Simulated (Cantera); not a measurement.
A closed system holds: 1 mol Ti(NMe2)4, 6.9 mol N2, 120 mol H2, equilibrated at 1850 K and 750 Torr.

Method: chemical equilibrium by Gibbs-energy minimisation in Cantera with the NASA 1993 tables (ideal gas, pure condensed phases). Candidate condensed phases: C, C6H6, C7H8, C8H18, Ti, TiC, TiN; 93 gas species. The feed counts by its element totals alone. TiC: taken at fixed stoichiometry. The numbers say what is thermodynamically allowed, not how fast it happens.

Base state: H2 0.934, N2 0.0622, HCN 0.00188, CH4 0.000572, H 0.000521, C2H2 (acetylene) 0.000244, HNC 7.94e-5 (mole fractions); condensed: C(graphite) + TiC(s).

What changes in the equilibrium state with this change: temperature from 1850 K to 1150 K?


```
species             before    after
----------------  --------  -------
H2                   0.934    0.919
N2                  0.0622   0.0610
CH4               0.000572   0.0198
HCN                0.00188  9.90e-6
H                 0.000521  7.15e-8
C2H2 (acetylene)  0.000244  3.56e-8
C(graphite), mol      6.57     5.28
TiC(s), mol           1.00        0
TiN(s), mol              0     1.00
```
TiN: taken at fixed stoichiometry.

What changes in the equilibrium state with this change: temperature from 1850 K to 1798.15 K?


```json
[
 {"species": "H2", "before": "0.934", "after": "0.935"},
 {"species": "N2", "before": "0.0622", "after": "0.0624"},
 {"species": "HCN", "before": "0.00188", "after": "0.00147"},
 {"species": "H", "before": "0.000521", "after": "0.000341"},
 {"species": "C2H2 (acetylene)", "before": "0.000244", "after": "0.000161"},
 {"species": "C(graphite), mol", "before": "6.57", "after": "6.64"},
 {"species": "TiC(s), mol", "before": "1.00", "after": "1.00"}
]
```
